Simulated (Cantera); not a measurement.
Predominance diagram of Mg at 1475 K against the partial pressures of O₂ and Cl₂ (log10, bar). Source: NASA polynomial tables (part measured, part estimated), evaluated in Cantera. Candidates: Mg(l), MgCl₂(l), MgO(s). Only these pure phases compete in this equilibrium. Not in the tables: oxide halides.

Problem. Which phase is stable at these pairs, and which metal-bearing vapour leads over it? (-21.6, -22.5); (-12.6, -7.5); (-18, -17.5); (-16.2, -12.5); (-27, -30); (-27, -5); (-23.4, 0)

Solution. 
```
log p(O₂)  log p(Cl₂)     phase  chief vapour  log p (bar)
---------  ----------  --------  ------------  -----------
-21.6           -22.5    MgO(s)            Mg         -4.4
-12.6            -7.5    MgO(s)         MgCl₂         -2.1
-18             -17.5    MgO(s)            Mg         -6.2
-16.2           -12.5    MgO(s)         MgCl₂         -5.3
-27               -30    MgO(s)            Mg         -1.7
-27                -5  MgCl₂(l)         MgCl₂         -0.6
-23.4               0  MgCl₂(l)         MgCl₂         -0.6
```
